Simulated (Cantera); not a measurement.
Cantera run:

```python
import numpy as np
import cantera as ct

gas_names = """
    Cs H2O2
""".split()
cond_names = """
    CsOH(a) CsOH(b) CsOH(c) CsOH(L)
""".split()


def load(file, names, dense=False):
    # The tables refer to 1 bar. Condensed volumes are neglected.
    table = {s.name: s for s in ct.Species.list_from_file(file)}
    out = []
    for n in names:
        d = dict(table[n].input_data)
        d["thermo"] = dict(d["thermo"], **{"reference-pressure": 1e5})
        if dense:
            d["equation-of-state"] = {"model": "constant-volume", "density": "1e6 g/cm^3"}
        out.append(ct.Species.from_dict(d))
    return out


species = {s.name: s for s in load("nasa_gas.yaml", gas_names) + load("nasa_condensed.yaml", cond_names)}
# Each term lists the table entries of one substance; the one whose range holds T is used.
reactions = {
    '2 Cs(g) + H2O2(g) = 2 CsOH':
        [(-2, ['Cs']), (-1, ['H2O2']), (2, ['CsOH(a)', 'CsOH(b)', 'CsOH(c)', 'CsOH(L)'])],
}


def pick(names, T):
    return next(species[n] for n in names if species[n].thermo.min_temp <= T <= species[n].thermo.max_temp)


results = []
for label, terms in reactions.items():
    print(label)
    print("     T/K   dH/kJ  dS/(J/K)   dG/kJ   log10 K")
    for T in [300, 775, 825, 875, 925, 975, 1025, 1075, 1125]:
        used = [(nu, pick(names, T)) for nu, names in terms]
        dH = sum(nu * s.thermo.h(T) for nu, s in used) / 1e6
        dS = sum(nu * s.thermo.s(T) for nu, s in used) / 1e3
        dG = dH - T * dS / 1e3
        logK = -dG * 1e6 / (ct.gas_constant * T * np.log(10))
        results.append((label, T, dH, dS, dG, logK, [s.name for _, s in used]))
        print(f"{T:8g} {dH:8.1f} {dS:8.1f} {dG:8.1f} {logK:8.2f}")
```

It prints:

```
2 Cs(g) + H2O2(g) = 2 CsOH
     T/K   dH/kJ  dS/(J/K)   dG/kJ   log10 K
     300   -850.0   -387.9   -733.7   127.74
     775   -794.9   -280.0   -577.9    38.95
     825   -791.8   -276.1   -564.0    35.71
     875   -788.7   -272.4   -550.3    32.85
     925   -785.6   -269.0   -536.8    30.31
     975   -782.6   -265.9   -523.4    28.04
    1025   -779.7   -262.9   -510.2    26.00
    1075   -776.7   -260.1   -497.1    24.15
    1125   -773.8   -257.5   -484.2    22.48
```

Source: NASA polynomial tables (part measured, part estimated), evaluated in Cantera. Condensed species are held in their standard states even where they would react or evaporate.
